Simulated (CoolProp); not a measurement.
Vapour-liquid equilibrium of R134a (1) + CF3OCH3 (HFE-143m) (2) at 297.7 K; x and y are mole fractions of (1).

The numbers come from the multi-fluid Helmholtz-energy mixture model, Tillner-Roth 1994 and Akasaka 2012; pair parameters Bell 2016 in CoolProp.

| x | bubble pressure, mixture model (kPa) | bubble pressure, Raoult's law (kPa) | y, mixture model | y, Raoult's law |
|---|---|---|---|---|
| 0.05 | 573.3 | 571.3 | 0.059 | 0.057 |
| 0.125 | 582.5 | 578.0 | 0.144 | 0.142 |
| 0.2 | 591.1 | 584.7 | 0.225 | 0.225 |
| 0.275 | 599.2 | 591.5 | 0.304 | 0.305 |
| 0.35 | 606.8 | 598.2 | 0.381 | 0.384 |
| 0.425 | 614.0 | 604.9 | 0.456 | 0.461 |
| 0.5 | 620.7 | 611.6 | 0.530 | 0.537 |
| 0.575 | 627.1 | 618.4 | 0.602 | 0.610 |
| 0.65 | 633.0 | 625.1 | 0.673 | 0.683 |
| 0.725 | 638.6 | 631.8 | 0.744 | 0.753 |
| 0.8 | 643.9 | 638.6 | 0.814 | 0.822 |
| 0.875 | 648.9 | 645.3 | 0.884 | 0.890 |
| 0.95 | 653.6 | 652.0 | 0.954 | 0.957 |

The largest gap from Raoult's law is +1.5 % in bubble pressure, at x = 0.425. No azeotrope shows between x = 0.05 and 0.95.

Pair parameters are fitted to limited data, so mixtures are less certain than the pure fluids.
